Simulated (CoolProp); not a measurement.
A simple Rankine cycle with isopentane: condensing at 314.15 K, boiler at 0.683 MPa, turbine inlet 410.6 K, turbine efficiency 0.85, pump efficiency 0.7, no recuperator. Each further row changes one setting.

Model: reference Helmholtz-energy equation of state, Lemmon 2006, in CoolProp. It is a short technical equation, of lower accuracy than the large ones.

| case | thermal efficiency (%) | net work (kJ/kg) | heat in (kJ/kg) | turbine exit temperature (K) | volume ratio over the turbine |
|---|---|---|---|---|---|
| as stated | 10.2 | 51.8 | 509 | 379.1 | 4.40 |
| turbine inlet 430.6 K | 9.9 | (withheld) | 556 | 399.6 | 4.35 |
| condensing temperature 306.15 K | 11.5 | (withheld) | 528 | 374.1 | (withheld) |
| boiler pressure 0.478 MPa | 7.9 | 40.6 | (withheld) | 387.5 | 3.03 |
| turbine efficiency 0.75 | 8.9 | (withheld) | 509 | 382.1 | 4.44 |

Task: Complete the blanks.

Result: 
- turbine inlet 430.6 K, net work (kJ/kg): 55.1
- condensing temperature 306.15 K, net work (kJ/kg): 60.8
- condensing temperature 306.15 K, volume ratio over the turbine: 5.65
- boiler pressure 0.478 MPa, heat in (kJ/kg): 516
- turbine efficiency 0.75, net work (kJ/kg): 45.5
